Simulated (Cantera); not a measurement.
Cantera with NASA thermochemical tables; ideal gases at 1 bar, condensed phases pure. Values are per mole of reaction as written; species without (g) are pure solids or liquids, kept so even where they would boil at 1 bar.

**Question.** Between 2175 and 2975 K, where is each reaction favourable under standard conditions?
- N(g) + BF3(g) = NF3(g) + B

**Answer.** 
- N(g) + BF3(g) = NF3(g) + B: ΔG° is 828 kJ at 2175 K and 915 kJ at 2975 K; it stays positive (K < 1). ΔH° is 611 kJ and ΔS° -102 J/K at 2975 K.
